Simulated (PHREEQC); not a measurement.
Part of a PHREEQC output (ion-association model, phreeqc.dat) (species under 1e-09 mol/kgw left out):

```
Initial solution 1.

-----------------------------Solution composition------------------------------

	Elements           Molality       Moles

	Al                1.481e-03   1.481e-03
	B                 2.827e-05   2.827e-05
	Ca                2.010e-03   2.010e-03
	Cl                3.334e-03   3.334e-03
	Cu(2)             6.653e-06   6.653e-06
	F                 1.856e-05   1.856e-05
	K                 5.406e-04   5.406e-04
	Mg                3.573e-03   3.573e-03
	Na                5.742e-03   5.742e-03  Charge balance
	S(6)              1.408e-02   1.408e-02
	Zn                4.858e-06   4.858e-06

----------------------------Description of solution----------------------------

                                       pH  =   2.230
                                       pe  =  12.000
    Specific Conductance (µS/cm,  25°C)  = 4121
                        Density (g/cm³)  =   0.99866
                               Volume (L)  =   1.00319
                        Activity of water  =   0.999
                 Ionic strength (mol/kgw)  =   3.514e-02
                       Mass of water (kg)  =   1.000e+00
                 Total alkalinity (eq/kg)  =  -9.596e-03
                       Temperature (°C)  =  25.00
                  Electrical balance (eq)  =  -5.184e-15
 Percent error, 100*(Cat-|An|)/(Cat+|An|)  =  -0.00
                               Iterations  =   9
                                  Total H  = 1.110221e+02
                                  Total O  = 5.556262e+01

----------------------------Distribution of species----------------------------

                                               Log       Log       Log    mole V
   Species          Molality    Activity  Molality  Activity     Gamma  cm³/mol

   H+              6.784e-03   5.888e-03    -2.168    -2.230    -0.062      0.00
   H2O             5.551e+01   9.994e-01     1.744    -0.000     0.000     18.07
Al            1.481e-03
   AlSO4+          1.073e-03   9.034e-04    -2.969    -3.044    -0.075     (0)
   Al+3            2.497e-04   6.980e-05    -3.602    -4.156    -0.554    -41.50
   Al(SO4)2-       1.389e-04   1.169e-04    -3.857    -3.932    -0.075     (0)
   AlF+2           1.827e-05   9.437e-06    -4.738    -5.025    -0.287     (0)
   AlHSO4+2        9.423e-07   4.717e-07    -6.026    -6.326    -0.301     (0)
   AlOH+2          2.279e-07   1.177e-07    -6.642    -6.929    -0.287    -27.34
   AlF2+           7.544e-08   6.395e-08    -7.122    -7.194    -0.072     (0)
B             2.827e-05
   H3BO3           2.827e-05   2.850e-05    -4.549    -4.545     0.004     39.23
Ca            2.010e-03
   Ca+2            1.445e-03   7.470e-04    -2.840    -3.127    -0.287    -17.70
   CaSO4           5.393e-04   5.437e-04    -3.268    -3.265     0.004      7.50
   CaHSO4+         2.502e-05   2.104e-05    -4.602    -4.677    -0.075     (0)
Cl            3.334e-03
   Cl-             3.334e-03   2.789e-03    -2.477    -2.555    -0.078     18.22
   CuCl+           2.175e-08   1.823e-08    -7.663    -7.739    -0.077      0.79
   ZnCl+           1.458e-08   1.222e-08    -7.836    -7.913    -0.077    -13.91
Cu(2)         6.653e-06
   Cu+2            4.619e-06   2.428e-06    -5.335    -5.615    -0.279    -26.19
   CuSO4           2.013e-06   2.029e-06    -5.696    -5.693     0.004     13.09
   CuCl+           2.175e-08   1.823e-08    -7.663    -7.739    -0.077      0.79
F             1.856e-05
   AlF+2           1.827e-05   9.437e-06    -4.738    -5.025    -0.287     (0)
   HF              1.184e-07   1.194e-07    -6.927    -6.923     0.004     12.50
   AlF2+           7.544e-08   6.395e-08    -7.122    -7.194    -0.072     (0)
   F-              1.621e-08   1.352e-08    -7.790    -7.869    -0.079     -1.17
   MgF+            1.330e-09   1.119e-09    -8.876    -8.951    -0.075    -10.46
K             5.406e-04
   K+              5.257e-04   4.391e-04    -3.279    -3.357    -0.078      9.14
   KSO4-           1.490e-05   1.263e-05    -4.827    -4.899    -0.072     34.25
Mg            3.573e-03
   Mg+2            2.380e-03   1.253e-03    -2.623    -2.902    -0.279    -21.39
   MgSO4           1.192e-03   1.202e-03    -2.924    -2.920     0.004      5.84
   MgF+            1.330e-09   1.119e-09    -8.876    -8.951    -0.075    -10.46
Na            5.742e-03
   Na+             5.627e-03   4.750e-03    -2.250    -2.323    -0.074     -1.26
   NaSO4-          1.149e-04   9.744e-05    -3.940    -4.011    -0.072     15.11
S(6)          1.408e-02
   SO4-2           8.051e-03   4.093e-03    -2.094    -2.388    -0.294     15.10
   HSO4-           2.786e-03   2.343e-03    -2.555    -2.630    -0.075     40.42
   MgSO4           1.192e-03   1.202e-03    -2.924    -2.920     0.004      5.84
   AlSO4+          1.073e-03   9.034e-04    -2.969    -3.044    -0.075     (0)
   CaSO4           5.393e-04   5.437e-04    -3.268    -3.265     0.004      7.50
   Al(SO4)2-       1.389e-04   1.169e-04    -3.857    -3.932    -0.075     (0)
   NaSO4-          1.149e-04   9.744e-05    -3.940    -4.011    -0.072     15.11
   CaHSO4+         2.502e-05   2.104e-05    -4.602    -4.677    -0.075     (0)
   KSO4-           1.490e-05   1.263e-05    -4.827    -4.899    -0.072     34.25
   CuSO4           2.013e-06   2.029e-06    -5.696    -5.693     0.004     13.09
   ZnSO4           1.549e-06   1.561e-06    -5.810    -5.806     0.004     21.71
   AlHSO4+2        9.423e-07   4.717e-07    -6.026    -6.326    -0.301     (0)
   Zn(SO4)2-2      1.038e-07   5.194e-08    -6.984    -7.284    -0.301    -12.29
Zn            4.858e-06
   Zn+2            3.191e-06   1.627e-06    -5.496    -5.788    -0.292    -24.93
   ZnSO4           1.549e-06   1.561e-06    -5.810    -5.806     0.004     21.71
   Zn(SO4)2-2      1.038e-07   5.194e-08    -6.984    -7.284    -0.301    -12.29
   ZnCl+           1.458e-08   1.222e-08    -7.836    -7.913    -0.077    -13.91

------------------------------Saturation indices-------------------------------

  Phase               SI** log IAP   log K(298 K,   1 atm)

  Al(OH)3(a)       -8.27      2.53   10.80  Al(OH)3
  Alunite          -5.82     -7.22   -1.40  KAl3(SO4)2(OH)6
  Fluorite         -8.26    -18.86  -10.60  CaF2
  Gibbsite         -5.58      2.53    8.11  Al(OH)3
  Gypsum           -0.93     -5.52   -4.58  CaSO4:2H2O
  H2(g)           -28.51    -31.61   -3.10  H2
  H2O(g)           -1.50     -0.00    1.50  H2O
  Halite           -6.45     -4.88    1.57  NaCl
  O2(g)           -26.27    -29.16   -2.89  O2
  Sylvite          -6.81     -5.91    0.90  KCl
  Zn(OH)2(e)      -12.83     -1.33   11.50  Zn(OH)2

**For a gas, SI = log10(fugacity). Fugacity = pressure * phi / 1 atm.
  For ideal gases, phi = 1.
```

**Question.** What share of the Al does its main species hold, and what mean charge does dissolved Al carry?

**Answer.** AlSO4+ holds 72 % of the Al; over all its species the charge per Al is 1.16.

No solid was allowed to form. Real BF4- forms and hydrolyses slowly; the run takes it at equilibrium. Fluoro complexes past AlF4- and FeF3 are missing from the database. Rows of some solids may be left out of the saturation table. The printed conductance leaves out ions that have no diffusion coefficient in the database.
